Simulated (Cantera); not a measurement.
What does this Cantera script print?

```python
import numpy as np
import cantera as ct

gas_names = """
    NH3 N2O H2O2
""".split()
cond_names = """
    ZrO2(a) ZrO2(b) ZrO2(L) Zr(a) Zr(b) Zr(L)
""".split()


# ... load() reads the species with a 1 bar reference pressure and builds the phases ...
species = {s.name: s for s in load("nasa_gas.yaml", gas_names) + load("nasa_condensed.yaml", cond_names)}
# Each term lists the table entries of one substance; the one whose range holds T is used.
reactions = {
    '4 NH3(g) + 7 ZrO2 = 7 Zr + 2 N2O(g) + 6 H2O2(g)':
        [(-4, ['NH3']), (-7, ['ZrO2(a)', 'ZrO2(b)', 'ZrO2(L)']), (7, ['Zr(a)', 'Zr(b)', 'Zr(L)']), (2, ['N2O']), (6, ['H2O2'])],
}


def pick(names, T):
    return next(species[n] for n in names if species[n].thermo.min_temp <= T <= species[n].thermo.max_temp)


results = []
for label, terms in reactions.items():
    print(label)
    print("     T/K   dH/kJ  dS/(J/K)   dG/kJ   log10 K")
    for T in [1773, 1848, 1923, 1998, 2073, 2148, 2223, 2298, 2373, 2448]:
        used = [(nu, pick(names, T)) for nu, names in terms]
        dH = sum(nu * s.thermo.h(T) for nu, s in used) / 1e6
        dS = sum(nu * s.thermo.s(T) for nu, s in used) / 1e3
        dG = dH - T * dS / 1e3
        logK = -dG * 1e6 / (ct.gas_constant * T * np.log(10))
        results.append((label, T, dH, dS, dG, logK, [s.name for _, s in used]))
        print(f"{T:8g} {dH:8.1f} {dS:8.1f} {dG:8.1f} {logK:8.2f}")
```

It prints:

```
4 NH3(g) + 7 ZrO2 = 7 Zr + 2 N2O(g) + 6 H2O2(g)
     T/K   dH/kJ  dS/(J/K)   dG/kJ   log10 K
    1773   7113.3    890.2   5534.9  -163.06
    1848   7111.9    889.4   5468.2  -154.56
    1923   7110.9    888.9   5401.5  -146.72
    1998   7110.4    888.7   5334.8  -139.47
    2073   7110.5    888.7   5268.2  -132.74
    2148   7258.4    958.3   5199.9  -126.45
    2223   7262.2    960.1   5128.0  -120.49
    2298   7266.1    961.8   5055.9  -114.92
    2373   7270.0    963.4   4983.7  -109.70
    2448   7273.9    965.1   4911.4  -104.80
```

Standard-state values (1 bar) from the NASA 1993 polynomials, evaluated with Cantera. Condensed species are held in their standard states even where they would react or evaporate.
